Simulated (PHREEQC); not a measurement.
PHREEQC input (Pitzer model, pitzer.dat):

```
SOLUTION 1
  temp 25
  units mol/kgw
  pH 7 charge
  K 1
END
```

Output (species under 1e-10 mol/kgw left out):

```
Initial solution 1.

-----------------------------Solution composition------------------------------

	Elements           Molality       Moles

	K                 1.000e+00   1.000e+00

----------------------------Description of solution----------------------------

                                       pH  =  13.937      Charge balance
                                       pe  =   4.000
    Specific Conductance (µS/cm,  25°C)  = 171554
                        Density (g/cm³)  =   1.04492
                               Volume (L)  =   1.01070
                        Activity of water  =   0.965
                 Ionic strength (mol/kgw)  =   1.000e+00
                       Mass of water (kg)  =   1.000e+00
                 Total alkalinity (eq/kg)  =   1.000e+00
                       Temperature (°C)  =  25.00
                  Electrical balance (eq)  =  -6.502e-11
 Percent error, 100*(Cat-|An|)/(Cat+|An|)  =  -0.00
                               Iterations  =  15
                         Gamma iterations  =   4
                      Osmotic coefficient  =   0.99927
                         Density of water  =   0.99704
                                  Total H  = 1.120124e+02
                                  Total O  = 5.650622e+01

----------------------------Distribution of species----------------------------

                                                    MacInnes  MacInnes
                                MacInnes       Log       Log       Log    mole V
   Species          Molality    Activity  Molality  Activity     Gamma  cm³/mol

   OH-             1.000e+00   8.453e-01     0.000    -0.073    -0.073     -2.10
   H2O             5.551e+01   9.646e-01     1.744    -0.016     0.000     18.07
K             1.000e+00
   K+              1.000e+00   6.647e-01    -0.000    -0.177    -0.177      9.84

------------------------------Saturation indices-------------------------------

  Phase               SI** log IAP   log K(298 K,   1 atm)

  H2O(g)           -1.52     -0.02    1.50  H2O

**For a gas, SI = log10(fugacity). Fugacity = pressure * phi / 1 atm.
  For ideal gases, phi = 1.
```

No solid was allowed to form. Rows of some solids may be left out of the saturation table. The pe isn't typed and stays at its default of 4, so the indices of metals, sulfur and redox gases mean little.
